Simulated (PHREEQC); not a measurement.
Solution (20 °C): 0.0019 mol Pb(NO3)2, 0.039 mol NaH2PO4 and 0.044 mol Na2SO4 per kg of water. It is in equilibrium with CO2 at log p = -3.4 (atm). Otherwise closed; pH follows from the charge balance.

The numbers come from PHREEQC with the ion-association model, wateq4f.dat.

Precipitation was switched off in this run.

Problem. Estimate the pH.

Solution. pH 4.52.

Problem. In which forms is Na present?

Solution. Na+ 95 %, NaSO4- 5.2 % of the Na.

Examples of supersaturated solids here: Hxypyromorphite, Anglesite. Others may be too. H3PO4, which wateq4f.dat lacks, is added to it with the constant of phreeqc.dat. The database has no phosphate complexes of Pb.
